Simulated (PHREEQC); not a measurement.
0.22 mol of Pyrite (FeS2) reacts with 1 kg of water holding 0.0032 mol/kgw CaCl2 at 25 °C by the database's rate law, with log area 0.7 (m² per mol), exponents 0.67, 0.5 (O2) and -0.11 (H+). O2 is buffered at 0.21 atm. No CO2 enters from the air. Solids allowed: Gypsum, Fe(OH)3(a). Others were left out.

The numbers come from PHREEQC with the ion-association model, phreeqc.dat.

**Question.** Predict pH at time (s) = 625000, 1250000, 3120000, 5000000.

**Answer.** 
| time (s) | pH |
|---|---|
| 625000 | 3.43 |
| 1250000 | 3.21 |
| 3120000 | 2.95 |
| 5000000 | 2.83 |

Complexes and solids missing from the database can't appear.
